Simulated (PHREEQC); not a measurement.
Nickel, zinc or cadmium bath: an equilibrium model

Make-up at 20 °C: 0.089 mol/kgw NiCl2, 0.01 mol/kgw NaCl and 0.011 mol/kgw MnSO4. Closed to the air; pH follows from the charge balance.

Model: ion-association model, wateq4f.dat, run in PHREEQC.

Problem. Give the saturation index SI = log(IAP/K) of Ni(OH)2 (Ni(OH)2), Halite (NaCl), Mirabilite (Na2SO4:10H2O), Morenosite (NiSO4:7H2O), before anything precipitates. Which could form?

Solution. Ni(OH)2 -0.39; Halite -4.63; Mirabilite -5.81; Morenosite -2.15. All of them are undersaturated. (pH 5.85.)
